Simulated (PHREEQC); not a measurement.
Part of a PHREEQC output (ion-association model, phreeqc.dat) (species under 1e-09 mol/kgw left out):

```
Initial solution 1.

-----------------------------Solution composition------------------------------

	Elements           Molality       Moles

	Al                2.500e-04   2.500e-04
	N(-3)             2.400e-02   2.400e-02
	Na                2.500e-04   2.500e-04

----------------------------Description of solution----------------------------

                                       pH  =  10.804      Charge balance
                                       pe  =   4.000
    Specific Conductance (µS/cm,  25°C)  = 189
                        Density (g/cm³)  =   0.99692
                               Volume (L)  =   1.00354
                        Activity of water  =   1.000
                 Ionic strength (mol/kgw)  =   9.163e-04
                       Mass of water (kg)  =   1.000e+00
                 Total alkalinity (eq/kg)  =   2.500e-02
                       Temperature (°C)  =  25.00
                  Electrical balance (eq)  =  -6.679e-14
 Percent error, 100*(Cat-|An|)/(Cat+|An|)  =  -0.00
                               Iterations  =  10
                                  Total H  = 1.110868e+02
                                  Total O  = 5.550788e+01

----------------------------Distribution of species----------------------------

                                               Log       Log       Log    mole V
   Species          Molality    Activity  Molality  Activity     Gamma  cm³/mol

   OH-             6.663e-04   6.438e-04    -3.176    -3.191    -0.015     -4.11
   H2O             5.551e+01   9.996e-01     1.744    -0.000     0.000     18.07
Al            2.500e-04
   Al(OH)4-        2.500e-04   2.416e-04    -3.602    -3.617    -0.015     (0)
   Al(OH)3         2.015e-09   2.016e-09    -8.696    -8.696     0.000     (0)
N(-3)         2.400e-02
   NH3             2.333e-02   2.334e-02    -1.632    -1.632     0.000     24.42
   NH4+            6.663e-04   6.436e-04    -3.176    -3.191    -0.015     17.96
Na            2.500e-04
   Na+             2.500e-04   2.416e-04    -3.602    -3.617    -0.015     -1.48

------------------------------Saturation indices-------------------------------

  Phase               SI** log IAP   log K(298 K,   1 atm)

  Al(OH)3(a)       -2.56      8.24   10.80  Al(OH)3
  Gibbsite          0.13      8.24    8.11  Al(OH)3
  H2(g)           -29.66    -32.76   -3.10  H2
  H2O(g)           -1.50     -0.00    1.50  H2O
  NH3(g)           -3.43     -1.63    1.80  NH3
  O2(g)           -23.97    -26.87   -2.89  O2

**For a gas, SI = log10(fugacity). Fugacity = pressure * phi / 1 atm.
  For ideal gases, phi = 1.
```

### Question
What share of the N does its main species hold, and what mean charge does dissolved N carry?

### Answer
NH3 holds 97 % of the N; over all its species the charge per N is 0.03.

No solid was allowed to form. Saturation is exceeded, for instance for Gibbsite (slow to form); the values hold only as long as no solid forms. Rows of some solids may be left out of the saturation table. The pe isn't typed and stays at its default of 4, so the indices of metals, sulfur and redox gases mean little. The printed conductance leaves out ions that have no diffusion coefficient in the database.
